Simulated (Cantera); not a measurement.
A Cantera script and its output.

```python
import numpy as np
import cantera as ct

gas = ct.Solution("gri30.yaml")
gas.TPX = 1050, 101325, {'C2H6': 0.014, 'O2': 0.038, 'N2': 1}
reactor = ct.IdealGasConstPressureReactor(gas, energy="off", clone=False)
net = ct.ReactorNet([reactor])
net.rtol, net.atol = 1e-08, 1e-18
show = ['C2H6', 'O2', 'CH3', 'HCN', 'NO', 'C2H4']
times = np.geomspace(0.0006, 200, 14)

steps = ct.SolutionArray(gas, extra=["t"])
rows = []
print(f"{'t/s':>10s}{'T/K':>9s}{'P/Pa':>11s}" + "".join(f"{s:>11s}" for s in show))
for t in times:
    while net.time < t:
        t_next = net.step()
        steps.append(gas.state, t=t_next)
    rows.append([np.interp(t, steps.t, y) for y in (steps.T, steps.P, *steps(*show).X.T)])
    print(f"{t:10.3e}{rows[-1][0]:9.1f}{rows[-1][1]:11.4g}" + "".join(f"{x:11.3e}" for x in rows[-1][2:]))
rate = np.gradient(steps.T, steps.t)
print("integrator steps:", len(steps.t))
if steps.T.max() > steps.T[0] + 200:
    print(f"time of steepest temperature rise: {steps.t[rate.argmax()]:.4e} s")
gas.TPX = 1050, 101325, {'C2H6': 0.014, 'O2': 0.038, 'N2': 1}
gas.equilibrate("TP")
print(f"equilibrium (TP): T = {gas.T:.1f} K  " + "  ".join(f"{s} {gas[s].X[0]:.3e}" for s in show))
```

Result:

```
       t/s      T/K       P/Pa       C2H6         O2        CH3        HCN         NO       C2H4
 6.000e-04   1050.0  1.013e+05  1.331e-02  3.612e-02  8.110e-08  2.242e-24  9.434e-22  4.223e-08
 1.596e-03   1050.0  1.013e+05  1.331e-02  3.612e-02  1.298e-07  1.652e-23  6.454e-21  2.336e-07
 4.244e-03   1050.0  1.013e+05  1.331e-02  3.612e-02  1.278e-07  1.106e-22  4.106e-20  1.002e-06
 1.129e-02   1050.0  1.013e+05  1.330e-02  3.612e-02  9.137e-08  6.734e-22  3.121e-19  3.837e-06
 3.003e-02   1050.0  1.013e+05  1.328e-02  3.611e-02  5.741e-08  7.044e-21  3.822e-18  2.054e-05
 7.986e-02   1050.0  1.013e+05  1.310e-02  3.602e-02  3.092e-08  1.589e-19  5.437e-17  1.956e-04
 2.124e-01   1050.0  1.013e+05  8.067e-03  3.332e-02  2.716e-07  1.619e-15  1.934e-14  4.848e-03
 5.649e-01   1050.0  1.013e+05  7.910e-07  4.612e-04  7.053e-07  7.415e-10  1.525e-09  1.678e-06
 1.503e+00   1050.0  1.013e+05  2.559e-07  9.004e-05  1.657e-07  7.466e-10  1.454e-09  2.069e-06
 3.997e+00   1050.0  1.013e+05  9.134e-08  2.608e-05  5.426e-08  7.457e-10  1.194e-09  1.853e-06
 1.063e+01   1050.0  1.013e+05  3.625e-08  8.044e-06  1.822e-08  7.452e-10  9.163e-10  1.704e-06
 2.827e+01   1050.0  1.013e+05  1.874e-08  2.587e-06  6.169e-09  7.449e-10  6.847e-10  1.659e-06
 7.520e+01   1050.0  1.013e+05  1.345e-08  8.594e-07  2.148e-09  7.447e-10  5.070e-10  1.664e-06
 2.000e+02   1050.0  1.013e+05  1.172e-08  2.819e-07  8.083e-10  7.446e-10  3.697e-10  1.685e-06
integrator steps: 3132
equilibrium (TP): T = 1050.0 K  C2H6 8.722e-19  O2 5.477e-19  CH3 8.236e-15  HCN 1.349e-09  NO 9.340e-14  C2H4 5.654e-17
```

Detailed kinetics in Cantera: GRI-Mech 3.0 (53 species, 325 reactions). The temperature is held fixed by assumption; the heat of reaction is taken as removed at once.
